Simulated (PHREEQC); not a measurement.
2.3 g of hydrous ferric oxide (600 m²/g; 0.2 weak and 0.005 strong sites per Fe, Dzombak-Morel constants, diffuse double layer) in 1 kg of water with 0.005 mol/kgw of an inert sodium salt and 0.0091 mol/kgw BaCl2, at 25 °C; the pH is set by adding NaOH or the inert anion's acid. O2 is buffered at 0.21 atm. The system is closed to CO2. Nothing may precipitate in this run.

Base run: PHREEQC, ion-association model, wateq4f.dat. Each further column changes one thing. The table gives surface charge σ (C/m²).

```tsv
pH	base	background salt from 0.005 to 0.0005 mol/kgw	oxide from 2.3 to 12 g/kgw	0.00073 mol/kgw CuCl2 added
3	0.352	0.350	0.356	0.353
3.5	0.324	0.319	0.332	0.326
4	0.277	0.270	0.287	0.280
5	0.162	0.156	0.169	0.173
5.5	0.115	0.109	0.118	0.129
6	0.078	0.074	0.080	0.091
6.5	0.051	0.048	0.052	0.062
7	0.031	0.029	0.031	0.040
8	0.005	0.005	0.005	0.011
8.5	-0.003	-0.003	-0.003	0.002
9	-0.006	-0.006	-0.009	-0.003
```

The oxide is taken as insoluble; below pH 4 it would dissolve. In at least one series the solution becomes supersaturated in solids that the run did not let form, among them Tenorite. The database's constant for dissolved Cu(OH)2 is higher than later reviews accept.
